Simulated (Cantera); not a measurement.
A freely propagating, adiabatic, planar premixed flame of C₂H₆ : O₂ : N₂ = 1 : 4.27 : 16 (molar parts), unburnt at 648 K and 0.132 atm; mixture-averaged transport, grid criteria slope 0.08 and curve 0.16, no radiation.

Computed with Cantera and GRI-Mech 3.0 (53 species, 325 reactions). Burning velocities carry a grid error of a few per cent, more on coarse grids.

How do the results move with these cheaper or finer settings: unity-Lewis-number transport; multicomponent transport; multicomponent+Soret transport; grid criteria slope 0.5, curve 1; grid criteria slope 0.25, curve 0.5; grid criteria slope 0.03, curve 0.06?


```
setting                               laminar burning velocity  thermal thickness  peak x(CH₂O)  peak x(C₂H₂)  grid points
------------------------------------  ------------------------  -----------------  ------------  ------------  -----------
as above                                              186 cm/s            1.85 mm       0.00199      0.000598          161
unity-Lewis-number transport                          128 cm/s            2.24 mm       0.00164      0.000369          155
multicomponent transport                              186 cm/s            1.88 mm       0.00201      0.000603          161
multicomponent+Soret transport                        184 cm/s            1.87 mm       0.00204      0.000594          162
grid criteria slope 0.5, curve 1                      201 cm/s            2.07 mm       0.00196      0.000570           55
grid criteria slope 0.25, curve 0.5                   194 cm/s            1.93 mm       0.00199      0.000593           74
grid criteria slope 0.03, curve 0.06                  183 cm/s            1.83 mm       0.00199      0.000594          374
```
The base run took roughly 27 core-seconds.
Unity Lewis numbers drop preferential diffusion, which matters most where H2 and H carry the flame; Soret adds thermal diffusion.
